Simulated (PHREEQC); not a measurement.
PHREEQC input (ion-association model, phreeqc.dat):

```
SOLUTION 1
  temp 20
  units mmol/kgw
  pH 7 charge
  S(6) 6.5
  Na 12.1
  C(4) 2.8
  Cl 4.4
  Li 4.4
END
```

Output (species under 1e-08 mol/kgw left out):

```
Initial solution 1.

-----------------------------Solution composition------------------------------

	Elements           Molality       Moles

	C(4)              2.800e-03   2.800e-03
	Cl                4.400e-03   4.400e-03
	Li                4.400e-03   4.400e-03
	Na                1.210e-02   1.210e-02
	S(6)              6.500e-03   6.500e-03

----------------------------Description of solution----------------------------

                                       pH  =   3.213      Charge balance
                                       pe  =   4.000
    Specific Conductance (µS/cm,  20°C)  = 1793
                        Density (g/cm³)  =   0.99917
                               Volume (L)  =   1.00205
                        Activity of water  =   0.999
                 Ionic strength (mol/kgw)  =   2.296e-02
                       Mass of water (kg)  =   1.000e+00
                 Total alkalinity (eq/kg)  =  -9.000e-04
                       Total CO2 (mol/kg)  =   2.800e-03
                       Temperature (°C)  =  20.00
                  Electrical balance (eq)  =   8.674e-18
 Percent error, 100*(Cat-|An|)/(Cat+|An|)  =   0.00
                               Iterations  =   8
                                  Total H  = 1.110133e+02
                                  Total O  = 5.553782e+01

----------------------------Distribution of species----------------------------

                                               Log       Log       Log    mole V
   Species          Molality    Activity  Molality  Activity     Gamma  cm³/mol

   H+              6.910e-04   6.117e-04    -3.160    -3.213    -0.053      0.00
   H2O             5.551e+01   9.995e-01     1.744    -0.000     0.000     18.05
C(4)          2.800e-03
   CO2             2.798e-03   2.812e-03    -2.553    -2.551     0.002     34.19
   HCO3-           2.192e-06   1.907e-06    -5.659    -5.720    -0.060     24.44
   (CO2)2          1.219e-07   1.225e-07    -6.914    -6.912     0.002     68.37
   NaHCO3          1.134e-08   1.140e-08    -7.946    -7.943     0.002      1.80
Cl            4.400e-03
   Cl-             4.400e-03   3.792e-03    -2.357    -2.421    -0.065     18.01
Li            4.400e-03
   Li+             4.335e-03   3.784e-03    -2.363    -2.422    -0.059     -1.16
   LiSO4-          6.501e-05   5.644e-05    -4.187    -4.248    -0.061     (0)
Na            1.210e-02
   Na+             1.190e-02   1.032e-02    -1.924    -1.986    -0.062     -1.59
   NaSO4-          1.967e-04   1.712e-04    -3.706    -3.767    -0.060     14.90
   NaHCO3          1.134e-08   1.140e-08    -7.946    -7.943     0.002      1.80
S(6)          6.500e-03
   SO4-2           6.027e-03   3.417e-03    -2.220    -2.466    -0.246     14.23
   HSO4-           2.112e-04   1.826e-04    -3.675    -3.738    -0.063     40.01
   NaSO4-          1.967e-04   1.712e-04    -3.706    -3.767    -0.060     14.90
   LiSO4-          6.501e-05   5.644e-05    -4.187    -4.248    -0.061     (0)

------------------------------Saturation indices-------------------------------

  Phase               SI** log IAP   log K(293 K,   1 atm)

  CO2(g)           -1.14     -2.55   -1.41  CO2
  H2(g)           -14.47    -17.55   -3.09  H2
  H2O(g)           -1.63     -0.00    1.63  H2O
  Halite           -5.97     -4.41    1.57  NaCl
  O2(g)           -56.06    -58.91   -2.85  O2

**For a gas, SI = log10(fugacity). Fugacity = pressure * phi / 1 atm.
  For ideal gases, phi = 1.
```

This is a speciation only: nothing precipitates in the calculation. Rows of some solids may be left out of the saturation table. The pe isn't typed and stays at its default of 4, so the indices of metals, sulfur and redox gases mean little.
